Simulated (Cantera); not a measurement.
A freely propagating, adiabatic, planar premixed flame of C₂H₄ : O₂ : N₂ = 1 : 4.05 : 15.2 (molar parts), equivalence ratio 0.74, unburnt at 575 K and 0.160 bar; mixture-averaged transport, grid criteria slope 0.08 and curve 0.16, no radiation.

Model: GRI-Mech 3.0 (53 species, 325 reactions), integrated in Cantera. GRI-Mech 3.0 was tuned for natural gas; its chemistry of ethylene as a main component is partial and can be far from experiment. Burning velocities carry a grid error of a few per cent, more on coarse grids.

x: mole fraction of selected species; z is measured from the peak of heat release.

```
z (mm)  T (K)  u (m/s)    x C₂H₄    x O₂    x HCN  x NO₂        x CO         x H
------  -----  -------  --------  ------  -------  -----  ----------  ----------
-4.73     575     2.30    0.0494   0.200    <1e-8  <1e-8     1.91e-7       <1e-8
-3.15     575     2.31    0.0494   0.200    <1e-8  <1e-8     3.46e-6       <1e-8
-2.36     576     2.31    0.0493   0.200    <1e-8  <1e-8     2.90e-5       <1e-8
-1.58     584     2.35    0.0491   0.199    <1e-8  <1e-8  (withheld)  (withheld)
-0.788    761     3.09    0.0431   0.185  1.91e-8  <1e-8     0.00894    0.000139
-0.394   1111     4.58    0.0277   0.154  1.17e-7  <1e-8      0.0301     0.00122
0        1485     6.21   0.00821   0.115  4.29e-7  <1e-8      0.0560     0.00383
0.394    1669     7.03  0.000778  0.0893  6.24e-7  <1e-8      0.0646     0.00693
0.788    1712     7.21   2.84e-5  0.0779  3.63e-7  <1e-8      0.0589     0.00946
1.58     1739     7.30   2.75e-8  0.0694  5.95e-8  <1e-8      0.0458      0.0124
3.15     1774     7.41     <1e-8  0.0639    <1e-8  <1e-8  (withheld)      0.0143
6.30     1818     7.56     <1e-8  0.0613    <1e-8  <1e-8      0.0272      0.0134
12.6     1878     7.78     <1e-8  0.0601    <1e-8  <1e-8      0.0251      0.0106
```

Question: Fill in the missing entries.

Answer: 
- -1.58, x CO: 0.000359
- -1.58, x H: 3.99e-7
- 3.15, x CO: 0.0330
